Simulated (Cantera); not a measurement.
A freely propagating, adiabatic, planar premixed flame of 8.93 % C₂H₄, 19.1 % O₂, 72.0 % N₂, equivalence ratio 1.4, unburnt at 575 K and 0.132 atm; multicomponent+Soret transport, grid criteria slope 0.08 and curve 0.16, no radiation.

Model: GRI-Mech 3.0 (53 species, 325 reactions), integrated in Cantera. GRI-Mech 3.0 was tuned for natural gas; its chemistry of ethylene as a main component is partial and can be far from experiment. Burning velocities carry a grid error of a few per cent, more on coarse grids.

x: mole fraction of selected species; z is measured from the peak of heat release.

```
z (mm)       T (K)  u (m/s)      x C₂H₄        x O₂       x CO₂  x N₂O      x CH₂O       x CH₂
------  ----------  -------  ----------  ----------  ----------  -----  ----------  ----------
-4.90          575     2.73      0.0893       0.191       <1e-8  <1e-8     1.53e-8       <1e-8
-3.26          575     2.73      0.0892       0.191     6.29e-8  <1e-8     4.55e-7       <1e-8
-2.45          576     2.74      0.0891       0.191     7.09e-7  <1e-8     4.36e-6       <1e-8
-1.63          586     2.80      0.0886       0.189     1.93e-5  <1e-8     7.67e-5       <1e-8
-0.816         846     4.13      0.0768       0.166     0.00140  <1e-8     0.00159     3.54e-6
-0.408        1258     6.30      0.0502       0.123     0.00539  <1e-8     0.00210     2.90e-5
0       (withheld)     8.62  (withheld)  (withheld)  (withheld)  <1e-8  (withheld)  (withheld)
0.408         1960     10.3  (withheld)  (withheld)  (withheld)  <1e-8  (withheld)  (withheld)
0.816         2104     11.1    0.000244      0.0212      0.0277  <1e-8    0.000114    0.000104
1.63          2166     11.4     4.31e-7     0.00783      0.0412  <1e-8     4.42e-6     4.07e-6
3.26          2181     11.4       <1e-8     0.00432      0.0527  <1e-8       <1e-8       <1e-8
6.53          2188     11.4       <1e-8     0.00383      0.0561  <1e-8       <1e-8       <1e-8
13.1          2197     11.5       <1e-8     0.00365      0.0564  <1e-8       <1e-8       <1e-8
```

Question: Fill in the missing entries.

Answer: 
- 0, T (K): 1672
- 0, x C₂H₄: 0.0184
- 0, x O₂: 0.0754
- 0, x CO₂: 0.0119
- 0, x CH₂O: 0.000989
- 0, x CH₂: 0.000126
- 0.408, x C₂H₄: 0.00308
- 0.408, x O₂: 0.0407
- 0.408, x CO₂: 0.0196
- 0.408, x CH₂O: 0.000336
- 0.408, x CH₂: 0.000196
